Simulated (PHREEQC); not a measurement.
Na2CO3 is added in steps, without added water, to 1 kg of water holding 0.0069 mol/kgw HF, 0.00079 mol/kgw (NH4)2SiF6, 0.00013 mol/kgw H3PO4 and 0.0012 mol/kgw HCl, at 60 °C. Oxygen alone is held at its pressure in air (log pO2 = -0.68). CO2 from the air is kept out. Nothing may precipitate in this run.

Base run: PHREEQC, ion-association model, phreeqc.dat. Each further column changes one thing. The table gives pH.

| Na2CO3 added (mol) | base | HCl left out | (NH4)2SiF6 from 0.00079 to 0.000158 mol/kgw | H3PO4 from 0.00013 to 2.6e-05 mol/kgw | solids may form |
|---|---|---|---|---|---|
| 0 | 2.69 | 2.86 | 2.67 | 2.70 | 2.69 |
| 0.00375 | 3.95 | ___ | 4.15 | 3.97 | 3.94 |
| 0.00825 | 6.43 | 6.71 | ___ | 6.46 | 6.43 |
| 0.012 | 7.94 | ___ | 9.06 | 8.04 | 7.95 |
| 0.01575 | 8.88 | 9.05 | ___ | 8.91 | 8.90 |
| 0.02025 | 9.21 | 9.31 | ___ | 9.23 | 9.22 |
| 0.024 | 9.35 | 9.43 | ___ | 9.36 | 9.35 |

Question: What belongs in the gaps?

Answer: 
- 0.00375, HCl left out: 4.16
- 0.00825, (NH4)2SiF6 from 0.00079 to 0.000158 mol/kgw: 7.23
- 0.012, HCl left out: 8.45
- 0.01575, (NH4)2SiF6 from 0.00079 to 0.000158 mol/kgw: 9.37
- 0.02025, (NH4)2SiF6 from 0.00079 to 0.000158 mol/kgw: 9.54
- 0.024, (NH4)2SiF6 from 0.00079 to 0.000158 mol/kgw: 9.63

In at least one series the solution becomes supersaturated in solids that the run did not let form, among them Quartz. Constants without temperature data keep their 25 °C values here. SiF6-2 is the database's only silicon fluoride. Solids allowed in the column 'solids may form': Quartz, Halite.
